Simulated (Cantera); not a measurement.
An isothermal, constant-pressure homogeneous reactor starts with CH4 : CO2 = 1 : 0.73 (molar parts), at 2200 K and 5.00 bar.

Cantera simulation using GRI-Mech 3.0 (53 species, 325 reactions); the numbers are that mechanism's predictions, not measurements.

One state of this run: x CH4 = 0.00197; x CO2 = 1.81e-6; x OH = 5.83e-9; x CO = 0.423; x CH2CO = 1.33e-6; x HO2 = <1e-12; x H2O2 = <1e-12. x: mole fraction; the columns are a selection and need not sum to one.

### Question
Which value of t (s) does it belong to?
A) 0.00509
B) 6.30e-5
C) 0.412
D) 7.00e-6

### Answer
C, 0.412
